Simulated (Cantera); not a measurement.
Cantera run, input and output.

```python
import numpy as np
import cantera as ct

gas = ct.Solution("gri30.yaml")
gas.TPX = 1650, 510000, {'CH4': 1, 'CO2': 1.2, 'N2': 0.0089}
reactor = ct.IdealGasConstPressureReactor(gas, energy="off", clone=False)
net = ct.ReactorNet([reactor])
net.rtol, net.atol = 1e-08, 1e-18
show = ['CH4', 'CO2', 'H', 'O2', 'H2O2', 'HO2', 'HCO']
times = np.geomspace(1e-05, 3, 15)

steps = ct.SolutionArray(gas, extra=["t"])
rows = []
print(f"{'t/s':>10s}{'T/K':>9s}{'P/Pa':>11s}" + "".join(f"{s:>11s}" for s in show))
for t in times:
    while net.time < t:
        t_next = net.step()
        steps.append(gas.state, t=t_next)
    rows.append([np.interp(t, steps.t, y) for y in (steps.T, steps.P, *steps(*show).X.T)])
    print(f"{t:10.3e}{rows[-1][0]:9.1f}{rows[-1][1]:11.4g}" + "".join(f"{x:11.3e}" for x in rows[-1][2:]))
rate = np.gradient(steps.T, steps.t)
print("integrator steps:", len(steps.t))
if steps.T.max() > steps.T[0] + 200:
    print(f"time of steepest temperature rise: {steps.t[rate.argmax()]:.4e} s")
gas.TPX = 1650, 510000, {'CH4': 1, 'CO2': 1.2, 'N2': 0.0089}
gas.equilibrate("TP")
print(f"equilibrium (TP): T = {gas.T:.1f} K  " + "  ".join(f"{s} {gas[s].X[0]:.3e}" for s in show))
```

Output:

```
       t/s      T/K       P/Pa        CH4        CO2          H         O2       H2O2        HO2        HCO
 1.000e-05   1650.0    5.1e+05  4.524e-01  5.432e-01  2.435e-07  1.623e-15  1.604e-16  1.570e-15  1.411e-11
 2.462e-05   1650.0    5.1e+05  4.519e-01  5.431e-01  2.958e-07  4.307e-15  1.669e-16  1.560e-15  1.405e-10
 6.060e-05   1650.0    5.1e+05  4.506e-01  5.430e-01  3.802e-07  1.168e-14  2.050e-16  1.801e-15  6.558e-10
 1.492e-04   1650.0    5.1e+05  4.469e-01  5.426e-01  6.365e-07  3.586e-14  3.545e-16  2.615e-15  2.322e-09
 3.672e-04   1650.0    5.1e+05  4.360e-01  5.402e-01  1.466e-06  1.436e-13  1.132e-15  5.330e-15  5.206e-09
 9.039e-04   1650.0    5.1e+05  4.065e-01  5.299e-01  3.480e-06  7.116e-13  5.325e-15  1.336e-14  5.950e-09
 2.225e-03   1650.0    5.1e+05  3.496e-01  5.004e-01  6.549e-06  2.926e-12  2.163e-14  3.093e-14  4.688e-09
 5.477e-03   1650.0    5.1e+05  2.664e-01  4.391e-01  1.009e-05  8.160e-12  8.291e-14  5.856e-14  4.897e-09
 1.348e-02   1650.0    5.1e+05  1.674e-01  3.288e-01  1.299e-05  1.381e-11  3.394e-13  8.064e-14  9.049e-09
 3.319e-02   1650.0    5.1e+05  8.109e-02  1.888e-01  1.509e-05  1.493e-11  1.121e-12  7.325e-14  1.769e-08
 8.170e-02   1650.0    5.1e+05  4.387e-02  1.160e-01  1.809e-05  1.032e-11  1.391e-12  4.916e-14  2.694e-08
 2.011e-01   1650.0    5.1e+05  4.015e-02  8.802e-02  2.008e-05  5.557e-12  7.879e-13  2.509e-14  3.469e-08
 4.951e-01   1650.0    5.1e+05  3.818e-02  6.229e-02  2.190e-05  2.758e-12  3.599e-13  1.074e-14  4.342e-08
 1.219e+00   1650.0    5.1e+05  3.226e-02  4.102e-02  2.363e-05  1.351e-12  1.500e-13  4.250e-15  5.182e-08
 3.000e+00   1650.0    5.1e+05  2.290e-02  2.665e-02  2.503e-05  6.694e-13  6.335e-14  1.733e-15  5.822e-08
integrator steps: 2024
equilibrium (TP): T = 1650.0 K  CH4 2.711e-05  CO2 1.261e-02  H 2.688e-05  O2 1.725e-13  H2O2 1.504e-14  HO2 3.937e-16  HCO 6.526e-08
```

Cantera simulation using GRI-Mech 3.0 (53 species, 325 reactions); the numbers are that mechanism's predictions, not measurements.
